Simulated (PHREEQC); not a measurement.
**Leach liquor: an equilibrium model**

Make-up at 25 °C: 0.0012 mol/kgw H2SO4, 0.00015 mol/kgw MnSO4 and 0.0011 mol/kgw MgSO4. Closed to the air; pH follows from the charge balance.

The numbers come from PHREEQC with the ion-association model, wateq4f.dat.

Each row changes one thing in this solution. This is a speciation only: nothing precipitates in the calculation.

```csv
case,pH,ionic strength (mol/kgw),SO4-2 (mol/kgw),Mg+2 (mol/kgw),HSO4- (mol/kgw),MgSO4 (mol/kgw),SI of Epsomite (MgSO4:7H2O),SI of Brucite (Mg(OH)2)
as made,2.71,0.00713,0.00194,0.000896,0.000284,0.000204,-3.92,-14.62
H2SO4 replaced by ZnSO4 at the same molality,6.08,0.00800,0.00200,0.000897,1.23e-7,0.000203,-3.92,-7.88
MgSO4 replaced by Mg(NO3)2 at the same molality,2.68,0.00663,0.00105,0.000977,0.000164,0.000123,-4.14,-14.63
temperature from 25 to 40 °C,2.73,0.00675,0.00181,0.000842,0.000360,0.000258,-4.08,-13.66
MnSO4 from 0.00015 to 0.000135 mol/kgw,2.71,0.00708,0.00193,0.000897,0.000283,0.000204,-3.92,-14.62
H2SO4 from 0.0012 to 0.00132 mol/kgw,2.67,0.00739,(withheld),0.000891,(withheld),0.000209,-3.91,(withheld)
MnSO4 from 0.00015 to 7.5e-05 mol/kgw,2.71,0.00690,0.00188,0.000899,0.000278,0.000201,-3.93,-14.62
H2SO4 replaced by CaSO4 at the same molality,6.94,0.00811,0.00203,0.000895,(withheld),0.000205,-3.92,-6.16
```

### Question
What belongs in the gaps?

### Answer

- H2SO4 from 0.0012 to 0.00132 mol/kgw, SO4-2 (mol/kgw): 0.00202
- H2SO4 from 0.0012 to 0.00132 mol/kgw, HSO4- (mol/kgw): 0.000322
- H2SO4 from 0.0012 to 0.00132 mol/kgw, SI of Brucite (Mg(OH)2): -14.70
- H2SO4 replaced by CaSO4 at the same molality, HSO4- (mol/kgw): 1.71e-8

Constants without temperature data keep their 25 °C values here.
